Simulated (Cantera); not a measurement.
# Premixed flame

A freely propagating, adiabatic, planar premixed flame of CH4 : C2H6 : O2 : N2 : CO2 = 1 : 0.82 : 3.75 : 14.1 : 0.091 (molar parts), equivalence ratio 1.3, unburnt at 575 K and 0.740 atm; mixture-averaged transport, grid criteria slope 0.08 and curve 0.16, no radiation.

Detailed kinetics in Cantera: GRI-Mech 3.0 (53 species, 325 reactions). Burning velocities carry a grid error of a few per cent, more on coarse grids.

```tsv
z (mm)	T (K)	u (m/s)	x CH4	x C2H6	x O2	x H2O2	x CH2O	x CO
-1.30	575	1.11	0.0505	0.0414	0.189	4.08e-8	2.09e-7	6.54e-6
-0.867	578	1.12	0.0502	0.0412	0.188	4.44e-7	3.01e-6	7.14e-5
-0.650	589	1.14	0.0496	0.0409	0.187	2.53e-6	2.34e-5	0.000423
-0.433	667	1.31	0.0469	0.0394	0.179	1.51e-5	0.000242	0.00321
-0.217	1098	2.23	0.0347	0.0262	0.138	3.65e-5	0.00168	0.0237
-0.108	1502	3.11	0.0217	0.00971	0.0935	1.32e-5	0.00169	0.0493
0	1858	3.92	0.00718	0.000571	0.0466	1.54e-6	0.000708	0.0759
0.108	2029	4.29	0.00103	3.83e-6	0.0190	2.79e-7	0.000171	0.0843
0.217	2079	4.39	9.23e-5	1.68e-8	0.00823	1.05e-7	2.39e-5	0.0806
0.433	2104	4.42	6.93e-7	<1e-8	0.00328	7.87e-8	2.55e-7	0.0732
0.867	2127	4.46	<1e-8	<1e-8	0.00223	6.59e-8	<1e-8	0.0697
1.73	2157	4.51	<1e-8	<1e-8	0.00167	5.28e-8	<1e-8	0.0692
3.47	2192	4.58	<1e-8	<1e-8	0.00106	3.80e-8	<1e-8	0.0693
```
x: mole fraction of selected species; z is measured from the peak of heat release.

| Item | Result |
|---|---|
| laminar burning velocity | 110 cm/s |
| thermal thickness | 0.433 mm |
| peak x(H2O2) | 3.70e-5 |
| peak x(CH2O) | 0.00189 |
| peak x(CO) | 0.0843 |
| grid points | 153 |
